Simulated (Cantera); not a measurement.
An adiabatic, constant-pressure homogeneous reactor starts with C2H4 : O2 : N2 = 1 : 4.23 : 15.9 (molar parts), equivalence ratio 0.71, at 1250 K and 0.630 bar. Integrator tolerance rtol = 1e-08.

Detailed kinetics in Cantera: GRI-Mech 3.0 (53 species, 325 reactions). GRI-Mech 3.0 was tuned for natural gas; its chemistry of ethylene as a main component is partial and can be far from experiment.

| quantity | before | after |
|---|---|---|
| time of steepest temperature rise | 0.243 ms | 0.349 ms |
| temperature at 3.00 s | 2548 K | 1912 K |
| equilibrium temperature | 2548 K | 1912 K |
| x(C2H4) at 3.00 s | <1e-12 (gas-phase equilibrium <1e-12) | <1e-12 (gas-phase equilibrium <1e-12) |
| x(O2) at 3.00 s | 0.0566 (gas-phase equilibrium 0.0566) | 6.52e-9 (gas-phase equilibrium 6.52e-9) |
| x(C2H) at 3.00 s | <1e-12 (gas-phase equilibrium <1e-12) | <1e-12 (gas-phase equilibrium <1e-12) |
| x(H2) at 3.00 s | 0.00328 (gas-phase equilibrium 0.00328) | 0.0696 (gas-phase equilibrium 0.0696) |
| x(H2O2) at 3.00 s | 1.21e-7 (gas-phase equilibrium 1.21e-7) | 2.70e-12 (gas-phase equilibrium 2.70e-12) |
| x(C2H2) at 3.00 s | <1e-12 (gas-phase equilibrium <1e-12) | <1e-12 (gas-phase equilibrium <1e-12) |
| x(CH2CO) at 3.00 s | <1e-12 (gas-phase equilibrium <1e-12) | <1e-12 (gas-phase equilibrium <1e-12) |

Problem. What was changed between the two runs?
A) O2 4.23 to 1.4 parts
B) N2 15.9 to 47 parts
C) pressure from 0.630 bar to 0.200 bar
D) pressure from 0.630 bar to 15.0 bar

Solution. A, O2 4.23 to 1.4 parts
